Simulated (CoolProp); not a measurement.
A single-stage vapour-compression cycle with the fluid: evaporating at 195.15 K (dew point), condensing at 220.15 K (bubble point), superheat 0 K, subcooling 2 K, compressor efficiency 0.85, no pressure losses. The same conditions are run with several fluids, on thermodynamics alone (safety and materials aside).

Model: reference Helmholtz-energy equation of state of each fluid (R22: Kamei 1995; ethylene: Smukala 2000; C2F6 (R116): Lemmon 2006; R125: Lemmon 2005; CHF3 (R23): Penoncello 2003; propane: Lemmon 2009), in CoolProp.

```json
[
 {"fluid": "R22", "cooling COP": "6.03", "pressure ratio": "(withheld)", "discharge temperature (K)": "263.9", "refrigerating effect (kJ/kg)": "231", "volumetric capacity (kJ/m³)": "(withheld)"},
 {"fluid": "ethylene", "cooling COP": "5.79", "pressure ratio": "2.59", "discharge temperature (K)": "251.4", "refrigerating effect (kJ/kg)": "382", "volumetric capacity (kJ/m³)": "2670"},
 {"fluid": "C2F6 (R116)", "cooling COP": "5.88", "pressure ratio": "3.22", "discharge temperature (K)": "225.2", "refrigerating effect (kJ/kg)": "94.5", "volumetric capacity (kJ/m³)": "857"},
 {"fluid": "R125", "cooling COP": "6.10", "pressure ratio": "4.45", "discharge temperature (K)": "235.9", "refrigerating effect (kJ/kg)": "155", "volumetric capacity (kJ/m³)": "206"},
 {"fluid": "CHF3 (R23)", "cooling COP": "5.93", "pressure ratio": "3.33", "discharge temperature (K)": "(withheld)", "refrigerating effect (kJ/kg)": "207", "volumetric capacity (kJ/m³)": "1190"},
 {"fluid": "propane", "cooling COP": "6.14", "pressure ratio": "4.10", "discharge temperature (K)": "246.1", "refrigerating effect (kJ/kg)": "411", "volumetric capacity (kJ/m³)": "168"}
]
```

Problem. Some entries are withheld; supply them.

Solution. 
- R22, pressure ratio: 4.61
- R22, volumetric capacity (kJ/m³): 148
- CHF3 (R23), discharge temperature (K): 253.4
